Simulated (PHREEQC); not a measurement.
Part of a PHREEQC output (ion-association model, phreeqc.dat) (species under 1e-09 mol/kgw left out):

```
Initial solution 1.

-----------------------------Solution composition------------------------------

	Elements           Molality       Moles

	Cl                2.300e-04   2.300e-04
	Na                2.300e-04   2.300e-04
	S(6)              2.500e-02   2.500e-02
	Zn                2.500e-02   2.500e-02

----------------------------Description of solution----------------------------

                                       pH  =   5.736      Charge balance
                                       pe  =   4.000
    Specific Conductance (µS/cm,  20°C)  = 2554
                        Density (g/cm³)  =   1.00222
                               Volume (L)  =   1.00183
                        Activity of water  =   0.999
                 Ionic strength (mol/kgw)  =   5.997e-02
                       Mass of water (kg)  =   1.000e+00
                 Total alkalinity (eq/kg)  =  -6.347e-17
                       Temperature (°C)  =  20.00
                  Electrical balance (eq)  =   2.982e-13
 Percent error, 100*(Cat-|An|)/(Cat+|An|)  =   0.00
                               Iterations  =   8
                                  Total H  = 1.110124e+02
                                  Total O  = 5.560622e+01

----------------------------Distribution of species----------------------------

                                               Log       Log       Log    mole V
   Species          Molality    Activity  Molality  Activity     Gamma  cm³/mol

   H+              2.169e-06   1.838e-06    -5.664    -5.736    -0.072      0.00
   OH-             4.649e-09   3.721e-09    -8.333    -8.429    -0.097     -4.07
   H2O             5.551e+01   9.993e-01     1.744    -0.000     0.000     18.05
Cl            2.300e-04
   Cl-             2.268e-04   1.823e-04    -3.644    -3.739    -0.095     18.10
   ZnCl+           3.219e-06   2.594e-06    -5.492    -5.586    -0.094    -19.24
   ZnOHCl          2.141e-08   2.171e-08    -7.669    -7.663     0.006     (0)
Na            2.300e-04
   Na+             2.234e-04   1.823e-04    -3.651    -3.739    -0.088     -1.46
   NaSO4-          6.588e-06   5.399e-06    -5.181    -5.268    -0.086     15.74
S(6)          2.500e-02
   SO4-2           1.385e-02   6.104e-03    -1.858    -2.214    -0.356     14.57
   ZnSO4           8.979e-03   9.104e-03    -2.047    -2.041     0.006     22.58
   Zn(SO4)2-2      1.080e-03   4.697e-04    -2.967    -3.328    -0.362    -16.38
   NaSO4-          6.588e-06   5.399e-06    -5.181    -5.268    -0.086     15.74
   HSO4-           1.207e-06   9.804e-07    -5.918    -6.009    -0.090     40.10
Zn            2.500e-02
   Zn+2            1.493e-02   6.617e-03    -1.826    -2.179    -0.354    -24.49
   ZnSO4           8.979e-03   9.104e-03    -2.047    -2.041     0.006     22.58
   Zn(SO4)2-2      1.080e-03   4.697e-04    -2.967    -3.328    -0.362    -16.38
   ZnOH+           3.302e-06   2.682e-06    -5.481    -5.572    -0.090     (0)
   ZnCl+           3.219e-06   2.594e-06    -5.492    -5.586    -0.094    -19.24
   Zn(OH)2         2.428e-08   2.461e-08    -7.615    -7.609     0.006     (0)
   ZnOHCl          2.141e-08   2.171e-08    -7.669    -7.663     0.006     (0)

------------------------------Saturation indices-------------------------------

  Phase               SI** log IAP   log K(293 K,   1 atm)

  H2(g)           -19.51    -22.60   -3.09  H2
  H2O(g)           -1.63     -0.00    1.63  H2O
  Halite           -9.04     -7.48    1.57  NaCl
  O2(g)           -45.97    -48.82   -2.85  O2
  Zn(OH)2(e)       -2.21      9.29   11.50  Zn(OH)2

**For a gas, SI = log10(fugacity). Fugacity = pressure * phi / 1 atm.
  For ideal gases, phi = 1.
```

**Question.** What share of the Cl does its main species hold, and what mean charge does dissolved Cl carry?

**Answer.** Cl- holds 99 % of the Cl; over all its species the charge per Cl is -0.97.

This is a speciation only: nothing precipitates in the calculation. Complexes and solids missing from the database can't appear. Rows of some solids may be left out of the saturation table. The pe isn't typed and stays at its default of 4, so the indices of metals, sulfur and redox gases mean little. The printed conductance leaves out ions that have no diffusion coefficient in the database.
